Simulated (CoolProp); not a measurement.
A single-stage vapour-compression cycle with the fluid: evaporating at 328.15 K (dew point), condensing at 398.15 K (bubble point), superheat 5 K, subcooling 8 K, compressor efficiency 0.9, no pressure losses. The same conditions are run with several fluids, on thermodynamics alone (safety and materials aside).

Model: reference Helmholtz-energy equation of state of each fluid (R21: Platzer 1990; isopentane: Lemmon 2006; n-perfluorohexane: Gao 2022; n-heptane: Span 2003; R1224YDZ: Akasaka 2023; isobutene: Lemmon 2005), in CoolProp. The equations of Platzer and Polt are older, rougher fits.

Rank R21, isopentane, n-perfluorohexane, n-heptane, R1224YDZ, isobutene by cooling COP, highest first.

R21 (3.23), n-heptane (3.06), isopentane (2.76), R1224YDZ (2.56), isobutene (2.48), n-perfluorohexane (1.42)

```json
[
 {"fluid": "R21", "pressure ratio": "4.73", "discharge temperature (K)": "424.5", "refrigerating effect (kJ/kg)": "143", "volumetric capacity (kJ/m³)": "2680"},
 {"fluid": "isopentane", "pressure ratio": "5.03", "discharge temperature (K)": "398.2", "refrigerating effect (kJ/kg)": "166", "volumetric capacity (kJ/m³)": "1110"},
 {"fluid": "n-perfluorohexane", "pressure ratio": "6.80", "discharge temperature (K)": "398.2", "refrigerating effect (kJ/kg)": "18.1", "volumetric capacity (kJ/m³)": "221"},
 {"fluid": "n-heptane", "pressure ratio": "9.03", "discharge temperature (K)": "398.1", "refrigerating effect (kJ/kg)": "200", "volumetric capacity (kJ/m³)": "170"},
 {"fluid": "R1224YDZ", "pressure ratio": "5.02", "discharge temperature (K)": "398.2", "refrigerating effect (kJ/kg)": "71.3", "volumetric capacity (kJ/m³)": "1640"},
 {"fluid": "isobutene", "pressure ratio": "4.16", "discharge temperature (K)": "401.0", "refrigerating effect (kJ/kg)": "155", "volumetric capacity (kJ/m³)": "2540"}
]
```

The compression ends wet for: isopentane; n-perfluorohexane; n-heptane; R1224YDZ.
